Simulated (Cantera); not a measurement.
## Reactions in the system N-O-Ti

Standard-state values (1 bar) from the NASA 1993 polynomials, evaluated with Cantera. Values are per mole of reaction as written; species without (g) are pure solids or liquids, kept so even where they would boil at 1 bar. TiO: taken at fixed stoichiometry.

4 TiO2 + N2(g) → 2 NO2(g) + 4 TiO

```tsv
T (K)	ΔH° (kJ)	ΔS° (J/K)	ΔG° (kJ)	log10 K	condensed phases
1673	1708.2	240.7	1305.4	-40.76	TiO2(rutile), TiO(s)
1873	1719.9	247.4	1256.6	-35.04	TiO2(rutile), TiO(s)
2073	1899.5	336.3	1202.3	-30.29	TiO2(rutile), TiO(l)
2273	1626.0	208.1	1153.1	-26.50	TiO2(l), TiO(l)
2473	1615.7	203.7	1111.9	-23.49	TiO2(l), TiO(l)
```

N2O(g) + Ti4O7 → 2 Ti2O3 + 2 NO(g)

```json
[
 {"T (K)": "1673", "ΔH° (kJ)": "480.7", "ΔS° (J/K)": "182.8", "ΔG° (kJ)": "174.8", "log10 K": "-5.46", "condensed phases": "Ti4O7(s), Ti2O3(s)"},
 {"T (K)": "1873", "ΔH° (kJ)": "481.3", "ΔS° (J/K)": "183.2", "ΔG° (kJ)": "138.2", "log10 K": "-3.85", "condensed phases": "Ti4O7(s), Ti2O3(s)"},
 {"T (K)": "2073", "ΔH° (kJ)": "249.5", "ΔS° (J/K)": "64.4", "ΔG° (kJ)": "116.0", "log10 K": "-2.92", "condensed phases": "Ti4O7(l), Ti2O3(s)"},
 {"T (K)": "2273", "ΔH° (kJ)": "450.0", "ΔS° (J/K)": "159.3", "ΔG° (kJ)": "87.9", "log10 K": "-2.02", "condensed phases": "Ti4O7(l), Ti2O3(l)"},
 {"T (K)": "2473", "ΔH° (kJ)": "441.5", "ΔS° (J/K)": "155.7", "ΔG° (kJ)": "56.4", "log10 K": "-1.19", "condensed phases": "Ti4O7(l), Ti2O3(l)"}
]
```
